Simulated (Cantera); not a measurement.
Input (Python, Cantera) and output of one run.

```python
import numpy as np
import cantera as ct

gas_names = """
    C CF CF2 CF3 CF4 C2 C2F2 C2F4 C3 C4 C5 F F2
""".split()
cond_names = """
    C(gr)
""".split()


# ... load() reads the species with a 1 bar reference pressure and builds the phases ...
atoms = {
    'CF4': {'C': 1, 'F': 4},
    'F2': {'F': 2},
}
top_T = {'C(gr)': 4500}  # K; cautious upper limits of use, not melting points


# ... equilibrate(T, P, feed) seeds the gas with the atoms and calls Mixture.equilibrate('TP', solver="vcs", rtol=1e-11, max_steps=5000) ...
results = []
feed = {'CF4': 1, 'F2': 0.61}  # mol
P = 150  # Pa
for T in [2425, 2475, 2525, 2575, 2625, 2675, 2725]:
    mix = equilibrate(T, P, feed)
    results.append((T, P, feed, dict(zip(mix.species_names, mix.species_moles))))

top = {s: max(r[3][s] / sum(r[3][g] for g in gas_names) for r in results) for s in gas_names}
cols = sorted((s for s in top if top[s] > 1e-06), key=lambda s: -top[s])[:9]
seen = [c for c in cond_names if any(r[3].get(c, 0) > 1e-12 for r in results)]
print("log10 of partial pressures in bar; condensed amounts in mol")
print(f"{'T/K':>10s}" + "".join(f"{s[:9]:>10s}" for s in cols + seen))
for T, P, feed, n in results:
    ng = sum(n[g] for g in gas_names)
    print(f"{T:10.4g}" + "".join(f"{np.log10(max(n[s] / ng * P / 1e5, 1e-99)):10.3f}" for s in cols)
          + "".join(f"{n.get(c, 0):10.4g}" for c in seen))
```

It prints:

```
log10 of partial pressures in bar; condensed amounts in mol
       T/K         F       CF2        CF        C3         C       CF4       CF3        C2        C5     C(gr)
      2425    -2.925    -3.559    -4.514    -6.827    -7.240    -5.718    -5.800    -7.868    -9.499   0.09081
      2475    -2.904    -3.675    -4.423    -6.474    -6.930    -6.186    -6.054    -7.512    -9.048    0.2327
      2525    -2.888    -3.796    -4.341    -6.136    -6.631    -6.656    -6.314    -7.170    -8.616    0.3439
      2575    -2.878    -3.922    -4.267    -5.812    -6.344    -7.125    -6.576    -6.841    -8.201     0.421
      2625    -2.872    -4.050    -4.199    -5.500    -6.068    -7.590    -6.839    -6.526    -7.802    0.4617
      2675    -2.869    -4.180    -4.137    -5.201    -5.803    -8.050    -7.102    -6.222    -7.418    0.4608
      2725    -2.869    -4.312    -4.081    -4.913    -5.547    -8.506    -7.365    -5.930    -7.049    0.4066
```

Cantera equilibrium calculation (NASA polynomials, part measured and part estimated; ideal gas, pure solids and liquids). Gases not in the tables: C2F6 and larger saturated fluorocarbons.
